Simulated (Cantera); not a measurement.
Feed: 1 mol CH3OH, 2.3 mol H2O, at 0.00720 bar.

Method: chemical equilibrium by Gibbs-energy minimisation in Cantera with the NASA 1993 tables (ideal gas, pure condensed phases). Candidate condensed phases: C, C6H6, C7H8, C8H18, H2O; 110 gas species. Rates play no part. All values below are at 2600 K.

Base state: H2 0.279, H2O 0.243, H 0.239, CO 0.136, OH 0.0483, O 0.0268, CO2 0.0184, O2 0.00953 (mole fractions); condensed: gas only.

What changes in the equilibrium state with this change: CH3OH replaced by C2H4?


| species | before | after |
|---|---|---|
| H2 | 0.279 | 0.405 |
| H | 0.239 | 0.288 |
| CO | 0.136 | 0.267 |
| H2O | 0.243 | 0.0301 |
| O | 0.0268 | 0.00228 |
| OH | 0.0483 | 0.00495 |
| CO2 | 0.0184 | 0.00307 |
| O2 | 0.00953 | 6.90e-5 |

What changes in the equilibrium state with this change: CH3OH replaced by acetone?


| species | before | after |
|---|---|---|
| H2 | 0.279 | 0.383 |
| CO | 0.136 | 0.307 |
| H | 0.239 | 0.280 |
| H2O | 0.243 | 0.0225 |
| O | 0.0268 | 0.00180 |
| OH | 0.0483 | 0.00380 |
| CO2 | 0.0184 | 0.00279 |
| O2 | 0.00953 | 4.31e-5 |
The feed counts by its element totals alone.

What changes in the equilibrium state with this change: H2O from 2.3 to 0.74 mol?


| species | before | after |
|---|---|---|
| H2 | 0.279 | 0.352 |
| H | 0.239 | 0.268 |
| CO | 0.136 | 0.214 |
| H2O | 0.243 | 0.121 |
| O | 0.0268 | 0.0105 |
| OH | 0.0483 | 0.0213 |
| CO2 | 0.0184 | 0.0113 |
| O2 | 0.00953 | 0.00147 |
